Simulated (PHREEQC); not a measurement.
PHREEQC input (ion-association model, phreeqc.dat):

```
SOLUTION 1
  temp 25
  units mmol/kgw
  pH 7 charge
  F 39.3
  K 2.3
END
```

Output:

```
Initial solution 1.

-----------------------------Solution composition------------------------------

	Elements           Molality       Moles

	F                 3.930e-02   3.930e-02
	K                 2.300e-03   2.300e-03

----------------------------Description of solution----------------------------

                                       pH  =   2.401      Charge balance
                                       pe  =   4.000
    Specific Conductance (µS/cm,  25°C)  = 1876
                        Density (g/cm³)  =   0.99749
                               Volume (L)  =   1.00339
                        Activity of water  =   0.999
                 Ionic strength (mol/kgw)  =   6.589e-03
                       Mass of water (kg)  =   1.000e+00
                 Total alkalinity (eq/kg)  =  -3.700e-02
                       Temperature (°C)  =  25.00
                  Electrical balance (eq)  =  -2.668e-15
 Percent error, 100*(Cat-|An|)/(Cat+|An|)  =  -0.00
                               Iterations  =   8
                                  Total H  = 1.110494e+02
                                  Total O  = 5.550622e+01

----------------------------Distribution of species----------------------------

                                               Log       Log       Log    mole V
   Species          Molality    Activity  Molality  Activity     Gamma  cm³/mol

   H+              4.289e-03   3.972e-03    -2.368    -2.401    -0.033      0.00
   OH-             2.778e-12   2.546e-12   -11.556   -11.594    -0.038     -4.05
   H2O             5.551e+01   9.992e-01     1.744    -0.000     0.000     18.07
F             3.930e-02
   HF              3.199e-02   3.204e-02    -1.495    -1.494     0.001     12.50
   F-              5.869e-03   5.379e-03    -2.231    -2.269    -0.038     -1.27
   HF2-            7.205e-04   6.612e-04    -3.142    -3.180    -0.037     22.11
H(0)          2.230e-16
   H2              1.115e-16   1.117e-16   -15.953   -15.952     0.001     28.61
K             2.300e-03
   K+              2.300e-03   2.108e-03    -2.638    -2.676    -0.038      9.05
O(0)          0.000e+00
   O2              0.000e+00   0.000e+00   -60.477   -60.477     0.001     30.40

------------------------------Saturation indices-------------------------------

  Phase               SI** log IAP   log K(298 K,   1 atm)

  H2(g)           -12.85    -15.95   -3.10  H2
  H2O(g)           -1.50     -0.00    1.50  H2O
  O2(g)           -57.58    -60.48   -2.89  O2

**For a gas, SI = log10(fugacity). Fugacity = pressure * phi / 1 atm.
  For ideal gases, phi = 1.
```

No solid was allowed to form. Species that the database lacks are ignored. Rows of some solids may be left out of the saturation table. The pe isn't typed and stays at its default of 4, so the indices of metals, sulfur and redox gases mean little. The printed conductance leaves out ions that have no diffusion coefficient in the database.
